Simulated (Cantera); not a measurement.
A perfectly stirred reactor is fed with C₂H₆ : O₂ : N₂ = 0.0025 : 0.0032 : 1 (molar parts), equivalence ratio 2.7, at 5.00 bar; it is held at 1575 K, and followed from long to short residence time.

Detailed kinetics in Cantera: GRI-Mech 3.0 (53 species, 325 reactions).

x: mole fraction; the columns are a selection and need not sum to one.

| τ (s) | x C₂H₆ | x O₂ | x H₂O | x NO₂ | x CH₃ | x HO₂ | x O |
|---|---|---|---|---|---|---|---|
| 3.3 | 7.34e-7 | 2.03e-5 | 0.00265 | 3.08e-12 | 4.64e-6 | 2.59e-9 | 7.67e-10 |
| 0.99 | 2.03e-6 | 5.44e-5 | 0.00278 | 6.67e-12 | 7.62e-6 | 7.23e-9 | 2.34e-9 |
| 0.30 | 5.04e-6 | 0.000119 | 0.00283 | 1.38e-11 | 1.18e-5 | 1.84e-8 | 6.91e-9 |
| 0.090 | [?] | [?] | 0.00279 | 2.82e-11 | [?] | [?] | [?] |
| 0.027 | 2.35e-5 | 0.000375 | 0.00268 | 5.71e-11 | 2.45e-5 | 1.05e-7 | 5.60e-8 |
| 0.0081 | 4.49e-5 | 0.000587 | 0.00247 | 1.12e-10 | 3.30e-5 | 2.32e-7 | 1.54e-7 |
| 0.0024 | [?] | [?] | [?] | 1.95e-10 | [?] | [?] | [?] |
| 0.00074 | 0.000171 | 0.00139 | 0.00167 | 2.49e-10 | 6.18e-5 | 9.02e-7 | 9.40e-7 |

Complete the blanks.


- 0.090, x C₂H₆: 1.14e-5
- 0.090, x O₂: 0.000224
- 0.090, x CH₃: 1.75e-5
- 0.090, x HO₂: 4.49e-8
- 0.090, x O: 1.99e-8
- 0.0024, x C₂H₆: 8.51e-5
- 0.0024, x O₂: 0.000902
- 0.0024, x H₂O: 0.00216
- 0.0024, x CH₃: 4.43e-5
- 0.0024, x HO₂: 4.80e-7
- 0.0024, x O: 4.13e-7
